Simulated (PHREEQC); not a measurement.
Predominance of Mn at 25 °C: total Mn 0.004 mol/kgw, Cl 0.00021, in an inert sodium salt; pH is set by adding NaOH or an inert acid, and the ionic strength runs from 0.12 to 0.65 mol/kgw over the map. No CO2 enters from the air. The second axis is log10 of total C(4) in mol/kgw; Mn is present as Mn(2), closed to oxygen. Only these solids could form: Rhodochrosite, Pyrochroite.  Each point names the form that holds most of the Mn.

All values are PHREEQC results (ion-association model, wateq4f.dat), not measurements.

Question: Which form predominates at each of these points? (1) pH 13, log total C(4) -3.5; (2) pH 7, log total C(4) -1; (3) pH 9, log total C(4) -1; (4) pH 12, log total C(4) -5.58; (5) pH 8, log total C(4) -3.92; (6) pH 3, log total C(4) -3.5.

Answer: (1) Pyrochroite (solid); (2) Rhodochrosite (solid); (3) Rhodochrosite (solid); (4) Pyrochroite (solid); (5) Mn+2; (6) Mn+2.

Phases and species missing from the database can't appear, and slow reactions may keep a real system off this map.
